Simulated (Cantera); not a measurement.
A Cantera script and what it prints.

```python
import numpy as np
import cantera as ct

gas_names = """
    F F2
""".split()
cond_names = """
    SrF2(s) SrF2(L) Sr(a) Sr(b) Sr(L)
""".split()


# ... load() reads the species with a 1 bar reference pressure and builds the phases ...
species = {s.name: s for s in load("nasa_gas.yaml", gas_names) + load("nasa_condensed.yaml", cond_names)}
# Each term lists the table entries of one substance; the one whose range holds T is used.
reactions = {
    'SrF2 = Sr + 2 F(g)':
        [(-1, ['SrF2(s)', 'SrF2(L)']), (1, ['Sr(a)', 'Sr(b)', 'Sr(L)']), (2, ['F'])],
    'SrF2 = F2(g) + Sr':
        [(-1, ['SrF2(s)', 'SrF2(L)']), (1, ['F2']), (1, ['Sr(a)', 'Sr(b)', 'Sr(L)'])],
}


def pick(names, T):
    return next(species[n] for n in names if species[n].thermo.min_temp <= T <= species[n].thermo.max_temp)


results = []
for label, terms in reactions.items():
    print(label)
    print("     T/K   dH/kJ  dS/(J/K)   dG/kJ   log10 K")
    for T in [300, 1325, 1375, 1425, 1475, 1525, 1575, 1625, 1675, 1725, 1775, 1825]:
        used = [(nu, pick(names, T)) for nu, names in terms]
        dH = sum(nu * s.thermo.h(T) for nu, s in used) / 1e6
        dS = sum(nu * s.thermo.s(T) for nu, s in used) / 1e3
        dG = dH - T * dS / 1e3
        logK = -dG * 1e6 / (ct.gas_constant * T * np.log(10))
        results.append((label, T, dH, dS, dG, logK, [s.name for _, s in used]))
        print(f"{T:8g} {dH:8.1f} {dS:8.1f} {dG:8.1f} {logK:8.2f}")
```

It prints:

```
SrF2 = Sr + 2 F(g)
     T/K   dH/kJ  dS/(J/K)   dG/kJ   log10 K
     300   1376.2    290.1   1289.1  -224.45
    1325   1374.7    288.3    992.7   -39.13
    1375   1372.5    286.6    978.3   -37.16
    1425   1369.9    284.8    964.0   -35.34
    1475   1367.0    282.8    949.9   -33.64
    1525   1363.9    280.7    935.8   -32.05
    1575   1360.7    278.7    921.8   -30.57
    1625   1357.7    276.8    907.9   -29.18
    1675   1354.9    275.1    894.1   -27.88
    1725   1352.6    273.8    880.4   -26.66
    1775   1321.6    256.0    867.1   -25.52
    1825   1320.6    255.5    854.3   -24.45
SrF2 = F2(g) + Sr
     T/K   dH/kJ  dS/(J/K)   dG/kJ   log10 K
     300   1217.4    175.3   1164.8  -202.80
    1325   1208.4    160.8    995.4   -39.24
    1375   1205.9    158.9    987.4   -37.51
    1425   1203.1    156.9    979.5   -35.90
    1475   1200.0    154.8    971.7   -34.41
    1525   1196.8    152.6    964.0   -33.02
    1575   1193.4    150.5    956.4   -31.72
    1625   1190.2    148.5    948.9   -30.50
    1675   1187.3    146.7    941.6   -29.36
    1725   1184.8    145.3    934.3   -28.29
    1775   1153.6    127.4    927.4   -27.29
    1825   1152.5    126.8    921.1   -26.36
```

Source: NASA polynomial tables (part measured, part estimated), evaluated in Cantera. Condensed species are held in their standard states even where they would react or evaporate.
